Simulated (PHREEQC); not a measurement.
Dissolve 0.0085 mol/kgw H3AsO3 and 0.21 mol/kgw NaHCO3 at 25 °C. Closed to the air; pH follows from the charge balance.

Computed with PHREEQC (ion-association model, wateq4f.dat).

Q: The ionic strength comes out as 0.199 mol/kgw. What activity coefficients do HCO3-, H2AsO3-, NaCO3-, CO3-2, OH- get?

A: HCO3- 0.75, H2AsO3- 0.75, NaCO3- 0.75, CO3-2 0.31, OH- 0.71.

Precipitation was switched off in this run.
